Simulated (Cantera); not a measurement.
Cantera with NASA thermochemical tables; ideal gases at 1 bar, condensed phases pure. Values are per mole of reaction as written; species without (g) are pure solids or liquids, kept so even where they would boil at 1 bar. The tables' values for BOCl are old estimates.

Problem. Between 300 and 1748 K, where is each reaction favourable under standard conditions?
- O₃(g) + 3 B + 3 Cl(g) → 3 BOCl(g)

Solution. 
- O₃(g) + 3 B + 3 Cl(g) → 3 BOCl(g): ΔG° is -1443 kJ at 300 K and -1356 kJ at 1748 K; it stays negative (K > 1). ΔH° is -1488 kJ and ΔS° -76 J/K at 1748 K.
